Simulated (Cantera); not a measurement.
Input: 1 mol Ti(NMe2)4, 0.62 mol H2O, equilibrated at 23.0 mbar.

Cantera equilibrium calculation (NASA polynomials, part measured and part estimated; ideal gas, pure solids and liquids). Candidate condensed phases: C, C6H6, C7H8, C8H18, H2O, Ti, TiC, TiN, TiO, TiO2, Ti2O3, Ti3O5, Ti4O7; 139 gas species. The feed counts by its element totals alone. TiC: taken at fixed stoichiometry. Rates play no part.

At 1598 K, list the 6 most abundant gas species with their mole fractions, and the condensed phases.

H2 0.827, N2 0.131, CO 0.0407, HCN 0.000665, H 0.000319, CH4 2.59e-5. Condensed: C(graphite) + TiC(s).
